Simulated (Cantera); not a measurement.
**Stirred combustor or abatement burner**

A perfectly stirred reactor is fed with 10.6 % C2H4, 18.7 % O2, 70.6 % N2, at 0.424 atm; it is adiabatic with a 625 K inlet, and is followed from long to short residence time, starting on the burning branch (τ in s: 0.098, 0.035, 0.013, 0.0045, 0.0016, 0.00058, 0.00021, 7.4e-05, 2.6e-05, 9.5e-06).

Cantera simulation using GRI-Mech 3.0 (53 species, 325 reactions); the numbers are that mechanism's predictions, not measurements. GRI-Mech 3.0 was tuned for natural gas; its chemistry of ethylene as a main component is partial and can be far from experiment.

```
τ (s)    T (K)    x C2H4      x O2    x HO2   x H2O    x HCO    x C2H6      x NO
-------  -----  --------  --------  -------  ------  -------  --------  --------
0.098     2262   2.48e-6   7.39e-5  1.57e-8   0.104  1.58e-7  2.07e-11  0.000337
0.035     2250   5.78e-6  0.000138  2.56e-8   0.104  2.98e-7  6.28e-11  0.000368
0.013     2238   1.35e-5  0.000262  4.24e-8   0.103  6.08e-7  2.06e-10  0.000377
0.0045    2226   3.57e-5  0.000562  8.17e-8   0.103  1.44e-6  9.29e-10  0.000370
0.0016    2212   9.78e-5   0.00130  1.94e-7   0.104  3.56e-6   4.70e-9  0.000340
0.00058   2188  0.000275   0.00317  5.97e-7   0.105  8.87e-6   2.30e-8  0.000274
0.00021   2127  0.000841   0.00809  2.60e-6   0.106  2.33e-5   1.19e-7  0.000164
7.4e-5    1917   0.00436    0.0275  2.88e-5  0.0991  7.60e-5   2.10e-6   3.33e-5
2.6e-5     625     0.106     0.187   <1e-12  <1e-12   <1e-12    <1e-12    <1e-12
9.5e-6     625     0.106     0.187   <1e-12  <1e-12   <1e-12    <1e-12    <1e-12
```
x: mole fraction; the columns are a selection and need not sum to one.
